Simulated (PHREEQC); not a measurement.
Part of a PHREEQC output (ion-association model, phreeqc.dat) (species under 1e-09 mol/kgw left out):

```
Initial solution 1.

-----------------------------Solution composition------------------------------

	Elements           Molality       Moles

	Cd                4.100e-03   4.100e-03
	Cl                8.200e-03   8.200e-03
	F                 1.740e-02   1.740e-02
	K                 8.700e-03   8.700e-03

----------------------------Description of solution----------------------------

                                       pH  =   3.181      Charge balance
                                       pe  =   4.000
    Specific Conductance (µS/cm,  25°C)  = 2007
                        Density (g/cm³)  =   0.99822
                               Volume (L)  =   1.00322
                        Activity of water  =   0.999
                 Ionic strength (mol/kgw)  =   1.911e-02
                       Mass of water (kg)  =   1.000e+00
                 Total alkalinity (eq/kg)  =  -8.700e-03
                       Temperature (°C)  =  25.00
                  Electrical balance (eq)  =  -2.191e-14
 Percent error, 100*(Cat-|An|)/(Cat+|An|)  =  -0.00
                               Iterations  =   7
                                  Total H  = 1.110211e+02
                                  Total O  = 5.550622e+01

----------------------------Distribution of species----------------------------

                                               Log       Log       Log    mole V
   Species          Molality    Activity  Molality  Activity     Gamma  cm³/mol

   H+              7.403e-04   6.597e-04    -3.131    -3.181    -0.050      0.00
   H2O             5.551e+01   9.994e-01     1.744    -0.000     0.000     18.07
Cd            4.100e-03
   Cd+2            2.797e-03   1.624e-03    -2.553    -2.789    -0.236    -18.44
   CdCl+           1.092e-03   9.533e-04    -2.962    -3.021    -0.059      6.05
   CdF+            1.830e-04   1.597e-04    -3.738    -3.797    -0.059     (0)
   CdCl2           2.431e-05   2.442e-05    -4.614    -4.612     0.002     23.14
   CdF2            3.120e-06   3.134e-06    -5.506    -5.504     0.002     (0)
   CdCl3-          1.085e-07   9.469e-08    -6.965    -7.024    -0.059     69.42
Cl            8.200e-03
   Cl-             7.059e-03   6.145e-03    -2.151    -2.211    -0.060     18.17
   CdCl+           1.092e-03   9.533e-04    -2.962    -3.021    -0.059      6.05
   CdCl2           2.431e-05   2.442e-05    -4.614    -4.612     0.002     23.14
   CdCl3-          1.085e-07   9.469e-08    -6.965    -7.024    -0.059     69.42
F             1.740e-02
   F-              8.986e-03   7.811e-03    -2.046    -2.107    -0.061     -1.21
   HF              7.694e-03   7.728e-03    -2.114    -2.112     0.002     12.50
   HF2-            2.653e-04   2.316e-04    -3.576    -3.635    -0.059     22.16
   CdF+            1.830e-04   1.597e-04    -3.738    -3.797    -0.059     (0)
   CdF2            3.120e-06   3.134e-06    -5.506    -5.504     0.002     (0)
K             8.700e-03
   K+              8.700e-03   7.568e-03    -2.060    -2.121    -0.061      9.10

------------------------------Saturation indices-------------------------------

  Phase               SI** log IAP   log K(298 K,   1 atm)

  Cd(OH)2         -10.08      3.57   13.65  Cd(OH)2
  H2(g)           -14.41    -17.51   -3.10  H2
  H2O(g)           -1.50     -0.00    1.50  H2O
  O2(g)           -54.47    -57.36   -2.89  O2
  Sylvite          -5.23     -4.33    0.90  KCl

**For a gas, SI = log10(fugacity). Fugacity = pressure * phi / 1 atm.
  For ideal gases, phi = 1.
```

What share of the Cl does its main species hold, and what mean charge does dissolved Cl carry?

Cl- holds 86 % of the Cl; over all its species the charge per Cl is -0.73.

No solid was allowed to form. Complexes and solids missing from the database can't appear. Rows of some solids may be left out of the saturation table. The pe isn't typed and stays at its default of 4, so the indices of metals, sulfur and redox gases mean little. The printed conductance leaves out ions that have no diffusion coefficient in the database.
